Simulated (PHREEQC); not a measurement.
0.38 mol of Pyrite (FeS2) reacts with 1 kg of water holding 0.58 mmol/kgw NaOH and 0.37 mmol/kgw H2SO4 at 25 °C by the database's rate law, with log area -0.2 (m² per mol), exponents 0.67, 0.5 (O2) and -0.11 (H+). O2 is buffered at 0.21 atm. No CO2 enters from the air. Precipitation was switched off in this run.

Base run: PHREEQC, ion-association model, phreeqc.dat. Each further column changes one thing. The table gives pH.

| time (s) | base | surface area ten times larger |
|---|---|---|
| 3120000 | 3.31 | 2.75 |
| 9380000 | 3.05 | 2.44 |
| 1.25e7 | 2.98 | [?] |
| 1.56e7 | 2.92 | 2.29 |
| 2.19e7 | 2.84 | [?] |
| 2.81e7 | 2.77 | [?] |
| 3.12e7 | 2.75 | 2.08 |
| 3.44e7 | 2.72 | [?] |
| 4.06e7 | 2.68 | [?] |
| 4.69e7 | 2.64 | 1.97 |
| 5.00e7 | 2.62 | [?] |

### Question
Complete the blanks.

### Answer

- 1.25e7, surface area ten times larger: 2.35
- 2.19e7, surface area ten times larger: 2.19
- 2.81e7, surface area ten times larger: 2.11
- 3.44e7, surface area ten times larger: 2.06
- 4.06e7, surface area ten times larger: 2.01
- 5.00e7, surface area ten times larger: 1.95

In at least one series the solution becomes supersaturated in solids that the run did not let form, among them Goethite.
